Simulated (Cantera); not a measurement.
Charge: 1 mol CH4, 0.95 mol CO2, 1.8 mol N2, held at 100000 Pa.

These are equilibrium values from Cantera (NASA tables, ideal gas, pure condensed phases), not measurements of a reactor. Candidate condensed phases: C, C6H6, C7H8, C8H18, H2O; 136 gas species. Equilibrium is a limit: real reactors are often held back by kinetics, nucleation or transport.

Task: Which condensed phases are stable at each of these points (T (K)): 1023, 1223, 1423, 1623, 1823, 2023, 2223, 2423, 2623, 2823, 3023?

Result: 
```tsv
T (K)	condensed phases	C condensed (%)
1023	C(graphite)	14.6
1223	C(graphite)	3.2
1423	C(graphite)	2.5
1623	C(graphite)	2.3
1823	C(graphite)	1.8
2023	C(graphite)	0.7
2223	gas only	0.0
2423	gas only	0.0
2623	gas only	0.0
2823	gas only	0.0
3023	gas only	0.0
```

From 1023 K to 2023 K the condensed part is C(graphite). From 2223 K to 3023 K nothing is condensed.
